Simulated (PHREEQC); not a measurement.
Dissolve 0.00042 mol/kgw Na2HAsO4, 0.0053 mol/kgw HCl and 0.13 mol/kgw CaCl2 at 25 °C. Closed to the air; pH follows from the charge balance.

Computed with PHREEQC (ion-association model, wateq4f.dat).

Each row changes one thing in this solution. Precipitation was switched off in this run.

```csv
case,pH,SI of Portlandite (Ca(OH)2)
as made,2.44,-19.39
Na2HAsO4 left out,2.39,(withheld)
CaCl2 from 0.13 to 0.013 mol/kgw,2.39,-20.21
diluted 5-fold with water,(withheld),-18.58
HCl from 0.0053 to 0.0265 mol/kgw,1.70,-20.86
HCl left out,(withheld),(withheld)
```

Problem. Some entries are withheld; supply them.

Solution. 
- Na2HAsO4 left out, SI of Portlandite (Ca(OH)2): -19.48
- diluted 5-fold with water, pH: 3.09
- HCl left out, pH: 8.46
- HCl left out, SI of Portlandite (Ca(OH)2): -7.34

Some of these states are supersaturated (in Ca3(AsO4)2:4w, for instance). The database has no arsenate complexes of Ca.
